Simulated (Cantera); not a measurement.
Cantera run:

```python
import numpy as np
import cantera as ct

gas_names = """
    H2 H2O Hg
""".split()
cond_names = """
    HgO(s)
""".split()


# ... load() reads the species with a 1 bar reference pressure and builds the phases ...
species = {s.name: s for s in load("nasa_gas.yaml", gas_names) + load("nasa_condensed.yaml", cond_names)}
# Each term lists the table entries of one substance; the one whose range holds T is used.
reactions = {
    'HgO + H2(g) = H2O(g) + Hg(g)':
        [(-1, ['HgO(s)']), (-1, ['H2']), (1, ['H2O']), (1, ['Hg'])],
}


def pick(names, T):
    return next(species[n] for n in names if species[n].thermo.min_temp <= T <= species[n].thermo.max_temp)


results = []
for label, terms in reactions.items():
    print(label)
    print("     T/K   dH/kJ  dS/(J/K)   dG/kJ   log10 K")
    for T in [300, 398, 448, 498, 548, 598, 648, 698, 748]:
        used = [(nu, pick(names, T)) for nu, names in terms]
        dH = sum(nu * s.thermo.h(T) for nu, s in used) / 1e6
        dS = sum(nu * s.thermo.s(T) for nu, s in used) / 1e3
        dG = dH - T * dS / 1e3
        logK = -dG * 1e6 / (ct.gas_constant * T * np.log(10))
        results.append((label, T, dH, dS, dG, logK, [s.name for _, s in used]))
        print(f"{T:8g} {dH:8.1f} {dS:8.1f} {dG:8.1f} {logK:8.2f}")
```

Result:

```
HgO + H2(g) = H2O(g) + Hg(g)
     T/K   dH/kJ  dS/(J/K)   dG/kJ   log10 K
     300    -89.7    162.7   -138.5    24.12
     398    -91.7    156.9   -154.2    20.23
     448    -92.9    154.2   -161.9    18.88
     498    -94.1    151.6   -169.6    17.79
     548    -95.4    149.2   -177.1    16.88
     598    -96.7    146.9   -184.5    16.12
     648    -98.0    144.8   -191.8    15.46
     698    -99.3    142.8   -199.0    14.89
     748   -100.7    140.9   -206.1    14.39
```

Source: NASA polynomial tables (part measured, part estimated), evaluated in Cantera. Condensed species are held in their standard states even where they would react or evaporate.
